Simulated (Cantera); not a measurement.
A freely propagating, adiabatic, planar premixed flame of 6.18 % C2H6, 19.7 % O2, 74.2 % N2, unburnt at 550 K and 0.987 atm; mixture-averaged transport, grid criteria slope 0.08 and curve 0.16, no radiation.

Computed with Cantera and GRI-Mech 3.0 (53 species, 325 reactions). Burning velocities carry a grid error of a few per cent, more on coarse grids.

x: mole fraction of selected species; z is measured from the peak of heat release.

```json
[
 {"z (mm)": "-0.892", "T (K)": "550", "u (m/s)": "1.20", "x C2H6": "0.0617", "x O2": "0.196", "x CO": "3.53e-6", "x C2H": "<1e-8", "x H2": "0.00117", "x H2O2": "3.67e-8"},
 {"z (mm)": "-0.594", "T (K)": "552", "u (m/s)": "1.21", "x C2H6": "0.0616", "x O2": "0.196", "x CO": "6.91e-5", "x C2H": "<1e-8", "x H2": "0.00372", "x H2O2": "7.15e-7"},
 {"z (mm)": "-0.446", "T (K)": "559", "u (m/s)": "1.23", "x C2H6": "0.0613", "x O2": "0.194", "x CO": "0.000297", "x C2H": "<1e-8", "x H2": "0.00664", "x H2O2": "3.00e-6"},
 {"z (mm)": "-0.297", "T (K)": "[?]", "u (m/s)": "1.35", "x C2H6": "0.0598", "x O2": "0.189", "x CO": "0.00208", "x C2H": "<1e-8", "x H2": "0.0126", "x H2O2": "1.81e-5"},
 {"z (mm)": "-0.149", "T (K)": "[?]", "u (m/s)": "2.25", "x C2H6": "0.0439", "x O2": "0.154", "x CO": "0.0182", "x C2H": "<1e-8", "x H2": "0.0228", "x H2O2": "6.36e-5"},
 {"z (mm)": "-0.0743", "T (K)": "[?]", "u (m/s)": "3.30", "x C2H6": "0.0193", "x O2": "0.110", "x CO": "0.0415", "x C2H": "5.49e-8", "x H2": "0.0281", "x H2O2": "3.31e-5"},
 {"z (mm)": "0", "T (K)": "[?]", "u (m/s)": "4.31", "x C2H6": "0.00136", "x O2": "0.0614", "x CO": "0.0673", "x C2H": "2.83e-6", "x H2": "0.0287", "x H2O2": "1.99e-6"},
 {"z (mm)": "0.0743", "T (K)": "1981", "u (m/s)": "4.73", "x C2H6": "5.98e-6", "x O2": "0.0323", "x CO": "0.0713", "x C2H": "2.77e-6", "x H2": "0.0232", "x H2O2": "3.41e-7"},
 {"z (mm)": "0.149", "T (K)": "2026", "u (m/s)": "4.82", "x C2H6": "<1e-8", "x O2": "0.0210", "x CO": "0.0632", "x C2H": "2.42e-7", "x H2": "0.0197", "x H2O2": "2.21e-7"},
 {"z (mm)": "0.297", "T (K)": "2067", "u (m/s)": "4.89", "x C2H6": "<1e-8", "x O2": "0.0149", "x CO": "0.0523", "x C2H": "<1e-8", "x H2": "0.0190", "x H2O2": "1.92e-7"},
 {"z (mm)": "0.594", "T (K)": "2118", "u (m/s)": "4.99", "x C2H6": "<1e-8", "x O2": "0.0123", "x CO": "0.0466", "x C2H": "<1e-8", "x H2": "0.0188", "x H2O2": "1.58e-7"},
 {"z (mm)": "1.19", "T (K)": "2182", "u (m/s)": "5.11", "x C2H6": "<1e-8", "x O2": "0.0101", "x CO": "0.0442", "x C2H": "<1e-8", "x H2": "0.0176", "x H2O2": "1.24e-7"},
 {"z (mm)": "2.38", "T (K)": "2254", "u (m/s)": "5.26", "x C2H6": "<1e-8", "x O2": "0.00768", "x CO": "0.0417", "x C2H": "<1e-8", "x H2": "0.0157", "x H2O2": "9.41e-8"}
]
```

### Question
Some entries are withheld; supply them.

### Answer

- -0.297, T (K): 610
- -0.149, T (K): 988
- -0.0743, T (K): 1413
- 0, T (K): 1810
